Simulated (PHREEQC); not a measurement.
Make-up at 25 °C: 0.84 mol/kgw HCl, 0.12 mol/kgw KCl and 2.3 mol/kgw NaCl. Closed to the air; pH follows from the charge balance.

Computed with PHREEQC (Pitzer model, pitzer.dat).

### Question
Give the saturation index SI = log(IAP/K) of Halite (NaCl), Sylvite (KCl), before anything precipitates. Which could form?

### Answer
Halite -0.89; Sylvite -1.67. All of them are undersaturated. (pH -0.31.)

In brines, pH and single-ion activities rest on the MacInnes convention.

A positive SI says that a solid can form, not how fast.
